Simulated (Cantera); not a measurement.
Input: 1 mol Si, 0.2 mol O2, 19 mol N2, 0.0036 mol H2O, held at 30000 Pa.

Method: chemical equilibrium by Gibbs-energy minimisation in Cantera with the NASA 1993 tables (ideal gas, pure condensed phases). Candidate condensed phases: H2O, Si, SiO2, Si2N2O, Si3N4; 35 gas species. N2 is the only nitrogen source here; it is nearly inert below about 1500 K, so the nitride shown seldom forms there in practice. Mutual solubility and eutectic melting of coexisting phases are not modelled. Rates play no part.

Over these rows the condensed part is Si2N2O(s) + Si3N4(s). Partial pressures as log10 of bar:

```
T (K)  1000/T (1/K)  log p SiO  log p N2
-----  ------------  ---------  --------
1498         0.6676      -7.36     -0.52
1548         0.6460      -6.71     -0.52
1598         0.6258      -6.10     -0.52
1648         0.6068      -5.53     -0.52
1698         0.5889      -4.99     -0.52
1748         0.5721          ?     -0.52
```

### Question
Fit log p(SiO) = a + b·(1000/T) to the five rows, give the apparent enthalpy, and predict the row at 1748 K.

### Answer
Means: 1000/T = 0.6270, log p = -6.138. Sxy = -0.116547, Sxx = 0.0038704, so b = -30.11 and a = -6.138 − (-30.11)×0.6270 = 12.74.
Apparent enthalpy: −19.145 × (-30.11) = 576 kJ/mol. With the condensed phases at unit activity, Si2N2O(s) = SiO(g) + 1/3 Si3N4(s) + 1/3 N2(g) links this pressure to the main gases: over the six rows their terms move log p by +0.00 in all, so the slope is close to that reaction's ΔH°. The five rows lie within 0.01 of the line.
Prediction at 1748 K: 12.74 + (-30.11)×0.5721 = -4.49. The computed value is -4.49, 0.00 from the line.
